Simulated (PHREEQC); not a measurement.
PHREEQC input (ion-association model, wateq4f.dat):

```
SOLUTION 1
  temp 25
  units mol/kgw
  pH 7 charge
  S(6) 0.099
  K 0.099
END
```

Output (species under 1e-12 mol/kgw left out):

```
Initial solution 1.

-----------------------------Solution composition------------------------------

	Elements           Molality       Moles

	K                 9.900e-02   9.900e-02
	S(6)              9.900e-02   9.900e-02

----------------------------Description of solution----------------------------

                                       pH  =   1.446      Charge balance
                                       pe  =   4.000
                        Activity of water  =   0.996
                 Ionic strength (mol/kgw)  =   1.740e-01
                       Mass of water (kg)  =   1.000e+00
                 Total alkalinity (eq/kg)  =  -9.900e-02
                       Temperature (°C)  =  25.00
                  Electrical balance (eq)  =   2.096e-15
 Percent error, 100*(Cat-|An|)/(Cat+|An|)  =   0.00
                               Iterations  =   9
                                  Total H  = 1.111114e+02
                                  Total O  = 5.590222e+01

----------------------------Distribution of species----------------------------

                                               Log       Log       Log    mole V
   Species          Molality    Activity  Molality  Activity     Gamma  cm³/mol

   H+              4.461e-02   3.583e-02    -1.351    -1.446    -0.095      0.00
   H2O             5.551e+01   9.960e-01     1.744    -0.002     0.000     18.07
K             9.900e-02
   K+              9.187e-02   6.638e-02    -1.037    -1.178    -0.141     (0)
   KSO4-           7.128e-03   5.379e-03    -2.147    -2.269    -0.122     (0)
S(6)          9.900e-02
   HSO4-           5.439e-02   4.017e-02    -1.265    -1.396    -0.132     (0)
   SO4-2           3.749e-02   1.153e-02    -1.426    -1.938    -0.512     (0)
   KSO4-           7.128e-03   5.379e-03    -2.147    -2.269    -0.122     (0)

------------------------------Saturation indices-------------------------------

  Phase               SI** log IAP   log K(298 K,   1 atm)

  H2(g)           -10.89    -14.04   -3.15  H2
  H2O(g)           -1.51     -0.00    1.51  H2O
  O2(g)           -61.41    -64.30   -2.89  O2

**For a gas, SI = log10(fugacity). Fugacity = pressure * phi / 1 atm.
  For ideal gases, phi = 1.
```

Precipitation was switched off in this run. Complexes and solids missing from the database can't appear. Rows of some solids may be left out of the saturation table. The pe isn't typed and stays at its default of 4, so the indices of metals, sulfur and redox gases mean little.
